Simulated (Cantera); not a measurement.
An isothermal, constant-pressure homogeneous reactor starts with CH2O : O2 : N2 = 0.0026 : 0.051 : 1 (molar parts), at 1223 K and 1000000 Pa.

Computed with Cantera and GRI-Mech 3.0 (53 species, 325 reactions).

x: mole fraction; the columns are a selection and need not sum to one.

| t (s) | x CH2O | x O2 | x NO2 | x C2H | x H2O2 | x CO2 |
|---|---|---|---|---|---|---|
| 4.00e-6 | 0.00247 | 0.0484 | <1e-12 | <1e-12 | 1.89e-8 | <1e-12 |
| 1.05e-5 | 0.00247 | 0.0484 | <1e-12 | <1e-12 | ? | 8.10e-12 |
| 2.76e-5 | 0.00246 | 0.0484 | <1e-12 | <1e-12 | 7.89e-7 | 2.06e-10 |
| 7.26e-5 | 0.00243 | 0.0484 | <1e-12 | <1e-12 | 5.68e-6 | 1.09e-8 |
| 0.000191 | 0.00198 | 0.0481 | <1e-12 | <1e-12 | 5.97e-5 | 1.93e-6 |
| 0.000502 | 0.000163 | 0.0472 | 4.21e-12 | <1e-12 | 1.56e-5 | 9.01e-5 |
| 0.00132 | 2.79e-6 | 0.0471 | 1.40e-11 | <1e-12 | 4.35e-7 | 0.000222 |
| 0.00346 | 1.13e-9 | 0.0469 | 8.46e-11 | <1e-12 | 1.73e-7 | 0.000403 |
| 0.00910 | <1e-12 | 0.0468 | 5.02e-10 | <1e-12 | 8.75e-8 | 0.000716 |
| 0.0239 | <1e-12 | 0.0465 | 2.46e-9 | <1e-12 | 5.01e-8 | 0.00123 |
| 0.0629 | <1e-12 | 0.0462 | 9.04e-9 | <1e-12 | 1.93e-8 | 0.00191 |
| 0.165 | <1e-12 | 0.0460 | ? | <1e-12 | ? | 0.00236 |
| 0.434 | <1e-12 | 0.0459 | 7.21e-9 | <1e-12 | 1.40e-10 | 0.00246 |
| 1.14 | <1e-12 | 0.0459 | 8.79e-10 | <1e-12 | 6.28e-11 | 0.00247 |
| 3.00 | <1e-12 | 0.0459 | 8.45e-10 | <1e-12 | 4.91e-11 | 0.00247 |

Q: Complete the blanks.

A: 
- 1.05e-5, x H2O2: 1.25e-7
- 0.165, x NO2: 1.80e-8
- 0.165, x H2O2: 2.21e-9
